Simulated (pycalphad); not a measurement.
Phase fractions of Ti-2.3Si-15.02Mn (at.%)

All values are pycalphad results on the COST 507 light-alloy database (1999) (1 atm), not direct measurements. These are 1990s assessments: newer ones move some temperatures and phases. The system is extrapolated from its subsystems; higher-order compounds may be missing. Amounts are mole fractions of atoms. Kinetics are ignored, which matters at the lower temperatures.

```json
[
 {"T (K)": "1700", "liquid": "1.000", "bcc": "-", "SI3TI5": "-", "SITI3": "-", "hcp": "-", "ALPHA_TIMN": "-"},
 {"T (K)": "1625", "liquid": "0.629", "bcc": "0.371", "SI3TI5": "-", "SITI3": "-", "hcp": "-", "ALPHA_TIMN": "-"},
 {"T (K)": "1550", "liquid": "0.273", "bcc": "0.727", "SI3TI5": "-", "SITI3": "-", "hcp": "-", "ALPHA_TIMN": "-"},
 {"T (K)": "1475", "liquid": "-", "bcc": "1.000", "SI3TI5": "-", "SITI3": "-", "hcp": "-", "ALPHA_TIMN": "-"},
 {"T (K)": "1250", "liquid": "-", "bcc": "1.000", "SI3TI5": "-", "SITI3": "-", "hcp": "-", "ALPHA_TIMN": "-"},
 {"T (K)": "1175", "liquid": "-", "bcc": "0.998", "SI3TI5": "0.002", "SITI3": "-", "hcp": "-", "ALPHA_TIMN": "-"},
 {"T (K)": "1100", "liquid": "-", "bcc": "0.971", "SI3TI5": "-", "SITI3": "0.029", "hcp": "-", "ALPHA_TIMN": "-"},
 {"T (K)": "1025", "liquid": "-", "bcc": "0.950", "SI3TI5": "-", "SITI3": "0.050", "hcp": "-", "ALPHA_TIMN": "-"},
 {"T (K)": "950", "liquid": "-", "bcc": "0.934", "SI3TI5": "-", "SITI3": "0.066", "hcp": "-", "ALPHA_TIMN": "-"},
 {"T (K)": "875", "liquid": "-", "bcc": "0.923", "SI3TI5": "-", "SITI3": "0.077", "hcp": "-", "ALPHA_TIMN": "-"},
 {"T (K)": "800", "liquid": "-", "bcc": "-", "SI3TI5": "-", "SITI3": "0.083", "hcp": "0.621", "ALPHA_TIMN": "0.296"},
 {"T (K)": "725", "liquid": "-", "bcc": "-", "SI3TI5": "-", "SITI3": "0.083", "hcp": "0.618", "ALPHA_TIMN": "0.298"},
 {"T (K)": "650", "liquid": "-", "bcc": "-", "SI3TI5": "-", "SITI3": "0.084", "hcp": "0.616", "ALPHA_TIMN": "0.299"},
 {"T (K)": "575", "liquid": "-", "bcc": "-", "SI3TI5": "-", "SITI3": "0.085", "hcp": "0.615", "ALPHA_TIMN": "0.300"},
 {"T (K)": "500", "liquid": "-", "bcc": "-", "SI3TI5": "-", "SITI3": "0.086", "hcp": "0.613", "ALPHA_TIMN": "0.300"}
]
```

Database names, with the compositions (at.%) that they take in these runs: SI3TI5: Ti 63 Si 37; SITI3: Ti 75 Si 25; ALPHA_TIMN: Ti 50 Mn 50.
